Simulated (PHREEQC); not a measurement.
Predominance of As at 25 °C: total As 0.0003 mol/kgw, F 0.0053, Br 0.0043, in an inert sodium salt; pH is set by adding NaOH or an inert acid, and the ionic strength runs from 0.13 to 0.28 mol/kgw over the map. No CO2 enters from the air. The second axis is pe, inside the stability field of water, with full redox equilibrium. The run lets Arsenolite, As_native precipitate or redissolve, and no other solid.  Each point names the form that holds most of the As.

Equilibrium calculation in PHREEQC: ion-association model, wateq4f.dat.

At pe = -2, how does the predominant form change with pH (grid from 3 to 13, step 1)?

As_native (solid) at pH 3 to 4; H3AsO3 (aq) at pH 5 to 8; HAsO4-2 at pH 9 to 11; AsO4-3 at pH 12 to 13.

At pe = -11, how does the predominant form change with pH (grid from 12 to 13, step 1)?

As_native (solid) at pH 12; H2AsO3- at pH 13.

Phases and species missing from the database can't appear, and slow reactions may keep a real system off this map.  Bromine and chlorine redox is not in the database.
